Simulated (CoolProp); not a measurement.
A single-stage vapour-compression cycle with the fluid: evaporating at 273.15 K (dew point), condensing at 342.15 K (bubble point), superheat 0 K, subcooling 8 K, compressor efficiency 0.65, no pressure losses. The same conditions are run with several fluids, on thermodynamics alone (safety and materials aside).

Model: reference Helmholtz-energy equation of state of each fluid (R1234yf: Lemmon 2022; CF3OCH3 (HFE-143m): Akasaka 2012; R236EA: Rui 2013; R1233zd(E): Akasaka 2022; R134a: Tillner-Roth 1994; R1336mzz(E): Akasaka 2023), in CoolProp.

| fluid | cooling COP | pressure ratio | discharge temperature (K) | refrigerating effect (kJ/kg) | volumetric capacity (kJ/m³) |
|---|---|---|---|---|---|
| R1234yf | 1.56 | 6.34 | 351.3 | 76.5 | 1350 |
| CF3OCH3 (HFE-143m) | 1.74 | 6.82 | 359.0 | 106 | 1320 |
| R236EA | 1.79 | 9.76 | 343.8 | 90.7 | 493 |
| R1233zd(E) | 2.00 | 10.3 | 361.5 | 130 | 370 |
| R134a | 1.76 | 7.07 | 366.2 | 110 | 1580 |
| R1336mzz(E) | 1.73 | 9.93 | 342.6 | 80.8 | 442 |
